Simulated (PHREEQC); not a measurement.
PHREEQC input (Pitzer model, pitzer.dat):

```
SOLUTION 1
  temp 25
  units mmol/kgw
  pH 7 charge
  Cl 19.6
  Ca 9.8
  S(6) 38.083
  Na 0.166
  Mg 38
END
```

Output:

```
Initial solution 1.

-----------------------------Solution composition------------------------------

	Elements           Molality       Moles

	Ca                9.800e-03   9.800e-03
	Cl                1.960e-02   1.960e-02
	Mg                3.800e-02   3.800e-02
	Na                1.660e-04   1.660e-04
	S(6)              3.808e-02   3.808e-02

----------------------------Description of solution----------------------------

                                       pH  =   6.890      Charge balance
                                       pe  =   4.000
    Specific Conductance (µS/cm,  25°C)  = 8350
                        Density (g/cm³)  =   1.00268
                               Volume (L)  =   1.00299
                        Activity of water  =   0.999
                 Ionic strength (mol/kgw)  =   1.816e-01
                       Mass of water (kg)  =   1.000e+00
                 Total alkalinity (eq/kg)  =   9.010e-18
                       Temperature (°C)  =  25.00
                  Electrical balance (eq)  =  -3.154e-11
 Percent error, 100*(Cat-|An|)/(Cat+|An|)  =  -0.00
                               Iterations  =   6
                         Gamma iterations  =   3
                      Osmotic coefficient  =   0.69959
                         Density of water  =   0.99704
                                  Total H  = 1.110124e+02
                                  Total O  = 5.565855e+01

----------------------------Distribution of species----------------------------

                                                    MacInnes  MacInnes
                                MacInnes       Log       Log       Log    mole V
   Species          Molality    Activity  Molality  Activity     Gamma  cm³/mol

   H+              1.738e-07   1.287e-07    -6.760    -6.890    -0.130      0.00
   OH-             1.249e-07   7.853e-08    -6.903    -7.105    -0.202     -3.54
   H2O             5.551e+01   9.987e-01     1.744    -0.001     0.000     18.07
Ca            9.800e-03
   Ca+2            9.800e-03   2.388e-03    -2.009    -2.622    -0.613    -17.24
Cl            1.960e-02
   Cl-             1.960e-02   1.419e-02    -1.708    -1.848    -0.140     18.44
Mg            3.800e-02
   Mg+2            3.800e-02   1.090e-02    -1.420    -1.963    -0.542    -20.95
   MgOH+           1.757e-07   1.312e-07    -6.755    -6.882    -0.127     (0)
Na            1.660e-04
   Na+             1.660e-04   1.273e-04    -3.780    -3.895    -0.115     -0.96
S(6)          3.808e-02
   SO4-2           3.808e-02   7.646e-03    -1.419    -2.117    -0.697     16.39
   HSO4-           1.269e-07   9.376e-08    -6.897    -7.028    -0.131     40.63

------------------------------Saturation indices-------------------------------

  Phase               SI** log IAP   log K(298 K,   1 atm)

  Bischofite      -10.25     -5.66    4.59  MgCl2:6H2O
  Brucite          -5.29    -16.17  -10.88  Mg(OH)2
  Epsomite         -2.24     -4.08   -1.85  MgSO4:7H2O
  Glauberite       -9.29    -14.65   -5.35  Na2Ca(SO4)2
  Gypsum           -0.14     -4.74   -4.60  CaSO4:2H2O
  H2O(g)           -1.50     -0.00    1.50  H2O
  Halite           -7.32     -5.74    1.58  NaCl
  Hexahydrite      -2.51     -4.08   -1.57  MgSO4:6H2O
  Kieserite        -3.81     -4.08   -0.27  MgSO4:H2O
  Leonhardite      -3.19     -4.08   -0.89  MgSO4:4H2O
  MgCl2_2H2O      -20.22     -5.66   14.56  MgCl2:2H2O
  MgCl2_4H2O      -12.64     -5.66    6.98  MgCl2:4H2O
  Mirabilite       -8.67     -9.91   -1.24  Na2SO4:10H2O
  Pentahydrite     -2.80     -4.08   -1.28  MgSO4:5H2O
  Portlandite     -11.64    -16.83   -5.19  Ca(OH)2
  Thenardite       -9.61     -9.91   -0.30  Na2SO4

**For a gas, SI = log10(fugacity). Fugacity = pressure * phi / 1 atm.
  For ideal gases, phi = 1.
```

Precipitation was switched off in this run. Rows of some solids may be left out of the saturation table. The pe isn't typed and stays at its default of 4, so the indices of metals, sulfur and redox gases mean little.
